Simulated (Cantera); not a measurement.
An adiabatic, constant-volume homogeneous reactor starts with CH₄ : O₂ : N₂ : H₂O = 1 : 1 : 3.76 : 0.18 (molar parts), at 1223 K and 2.86 atm.

Detailed kinetics in Cantera: GRI-Mech 3.0 (53 species, 325 reactions).

**Question.** Predict: time of steepest temperature rise; temperature at 5.00 s; equilibrium temperature; x(O₂) at 5.00 s; x(H₂O) at 5.00 s; x(H₂O₂) at 5.00 s; x(CH₂O) at 5.00 s.

**Answer.** 
| Item | Result |
|---|---|
| time of steepest temperature rise | 18.6 ms |
| temperature at 5.00 s | 2563 K |
| equilibrium temperature | 2563 K |
| x(O₂) at 5.00 s | 7.99e-6 (gas-phase equilibrium 7.99e-6) |
| x(H₂O) at 5.00 s | 0.150 (gas-phase equilibrium 0.150) |
| x(H₂O₂) at 5.00 s | 9.10e-9 (gas-phase equilibrium 9.10e-9) |
| x(CH₂O) at 5.00 s | 5.73e-8 (gas-phase equilibrium 5.73e-8) |
